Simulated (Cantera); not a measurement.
Stirred combustor or abatement burner

A perfectly stirred reactor is fed with C2H4 : O2 : N2 = 1 : 3.9 : 14.6 (molar parts), equivalence ratio 0.77, at 370000 Pa; it is adiabatic with a 400 K inlet, and is followed from long to short residence time, starting on the burning branch (τ in s: 0.073, 0.037, 0.019, 0.0098, 0.005, 0.0026, 0.0013, 0.00067, 0.00034, 0.00018, 9e-05, 4.6e-05).

Model: GRI-Mech 3.0 (53 species, 325 reactions), integrated in Cantera. GRI-Mech 3.0 was tuned for natural gas; its chemistry of ethylene as a main component is partial and can be far from experiment.

| τ (s) | T (K) | x C2H4 | x O2 | x NO | x N2O | x HCN | x C2H |
|---|---|---|---|---|---|---|---|
| 0.073 | 2200 | 9.30e-7 | 0.0454 | 0.00175 | 6.61e-7 | 7.24e-8 | 4.65e-9 |
| 0.037 | 2199 | 1.75e-6 | 0.0458 | 0.00117 | 6.89e-7 | 9.15e-8 | 8.68e-9 |
| 0.019 | 2196 | 3.15e-6 | 0.0461 | 0.000777 | 7.38e-7 | 1.09e-7 | 1.55e-8 |
| 0.0098 | 2190 | 5.45e-6 | 0.0464 | 0.000529 | 8.17e-7 | 1.26e-7 | 2.63e-8 |
| 0.0050 | 2179 | 9.09e-6 | 0.0469 | 0.000369 | 9.25e-7 | 1.41e-7 | 4.26e-8 |
| 0.0026 | 2164 | 1.44e-5 | 0.0475 | 0.000267 | 1.03e-6 | 1.53e-7 | 6.45e-8 |
| 0.0013 | 2140 | 2.29e-5 | 0.0484 | 0.000190 | 1.09e-6 | 1.67e-7 | 9.56e-8 |
| 0.00067 | 2109 | 3.54e-5 | 0.0496 | 0.000136 | 1.08e-6 | 1.87e-7 | 1.34e-7 |
| 0.00034 | 2068 | 5.58e-5 | 0.0512 | 9.75e-5 | 1.01e-6 | 2.24e-7 | 1.85e-7 |
| 0.00018 | 2020 | 8.80e-5 | 0.0533 | 7.23e-5 | 9.27e-7 | 2.85e-7 | 2.44e-7 |
| 9.0e-5 | 1956 | 0.000152 | 0.0563 | 5.20e-5 | 8.22e-7 | 3.92e-7 | 3.22e-7 |
| 4.6e-5 | 1878 | 0.000285 | 0.0608 | 3.49e-5 | 7.15e-7 | 5.55e-7 | 4.11e-7 |
x: mole fraction; the columns are a selection and need not sum to one.
